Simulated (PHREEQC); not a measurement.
**Geothermal or formation water: speciation**

A made-up water analysis in mg/L, 50 °C, pH 6.23, pe 11.5: Na 1350; K 24.3; Ca 317; Mg 184; Cl 2560; S(6) as SO4 763; Alkalinity as HCO3 1.36; F 0.937; Cd 1.1.

Valence states are taken as typed.

Equilibrium calculation in PHREEQC: ion-association model, phreeqc.dat.

Q: Give the saturation index SI = log(IAP/K) of Halite (NaCl), Gypsum (CaSO4:2H2O), before anything precipitates. Which could form?

A: Halite -4.19; Gypsum -0.73. All of them are undersaturated. (pH 6.23.)

Away from 25 °C the constants follow the database's enthalpies or fits; those with neither stay at their 25 °C values.

A positive SI says that a solid can form, not how fast.
